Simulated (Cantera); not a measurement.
A perfectly stirred reactor is fed with CH4 : O2 : N2 = 1 : 2.22 : 8.36 (molar parts), at 4.50 bar; it is adiabatic with a 575 K inlet, and is followed from long to short residence time, starting on the burning branch (τ in s: 0.08, 0.037, 0.017, 0.0079, 0.0037, 0.0017, 0.00079, 0.00037, 0.00017, 7.9e-05).

Cantera simulation using GRI-Mech 3.0 (53 species, 325 reactions); the numbers are that mechanism's predictions, not measurements.

Question: What does this change do: inlet temperature 575 to 775 K?

Answer: 
```tsv
quantity	before	after
blow-out, bracketed by the residence times tried	burning at 79.0 µs, the shortest tried	burning at 79.0 µs, the shortest tried
x(CH4) at τ = 80.0 ms	9.56e-7	5.39e-7
x(O2) at τ = 80.0 ms	0.0189	0.0194
x(H2O2) at τ = 80.0 ms	2.30e-7	3.00e-7
x(CH2O) at τ = 80.0 ms	1.69e-7	1.03e-7
x(HCN) at τ = 80.0 ms	1.51e-7	1.08e-7
x(CH4) at τ = 1.70 ms	3.04e-5	2.02e-5
x(O2) at τ = 1.70 ms	0.0220	0.0226
x(H2O2) at τ = 1.70 ms	2.98e-7	3.36e-7
x(CH2O) at τ = 1.70 ms	5.50e-6	3.92e-6
x(HCN) at τ = 1.70 ms	7.11e-7	8.72e-7
```
